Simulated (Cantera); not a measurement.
A closed system holds: 1 mol SiC, 0.44 mol CO₂, 360 mol N₂, held at 1948.15 K and 0.00135 Torr.

Equilibrium computed with Cantera from the NASA thermochemical tables; the gas is ideal and each condensed phase is pure. Candidate condensed phases: C, Si, SiC, SiO₂, Si₂N₂O, Si₃N₄; 34 gas species. Rates play no part.

Base state: N₂ 0.995, Si 0.00267, CO 0.00243, CN 0.000209, SiC₂ 8.64e-5 (mole fractions); condensed: C(graphite).

Task: What changes in the equilibrium state with this change: temperature from 1948.15 K to 2098.15 K?

Result: 
```json
[
 {"species": "N₂", "before": "0.995", "after": "0.994"},
 {"species": "Si", "before": "0.00267", "after": "0.00267"},
 {"species": "CO", "before": "0.00243", "after": "0.00243"},
 {"species": "CN", "before": "0.000209", "after": "0.00106"},
 {"species": "C", "before": "5.37e-6", "after": "9.42e-5"},
 {"species": "C₃", "before": "4.15e-6", "after": "6.30e-5"},
 {"species": "SiC₂", "before": "8.64e-5", "after": "9.40e-5"},
 {"species": "C(graphite), mol", "before": "0.414", "after": "0"}
]
```
